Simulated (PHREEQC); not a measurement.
A made-up water analysis in mg/L, 25 °C, pH 3.14, pe 8.1:

```csv
constituent,mg/L
Na,149
K,516
Ca,1070
Mg,130
Cl,1020
S(6) as SO4,2780
Cu(2),86
Zn,4.48
Cd,99.8
Pb,7.38
Ba,5.5
```

Valence states are taken as typed.

Model: ion-association model, phreeqc.dat, run in PHREEQC.

Precipitation was switched off in this run.

Question: What ionic strength, charge-balance error, specific conductance does the model give?

Answer: ionic strength 0.107 mol/kgw; charge-balance error 2.6 %; specific conductance 6940 µS/cm.

Question: In which forms is Na present?

Answer: Na+ 97 %, NaSO4- 3.0 % of the Na.

Saturation is exceeded, for instance for Barite, Anglesite; the values hold only as long as no solid forms. Complexes and solids missing from the database can't appear.
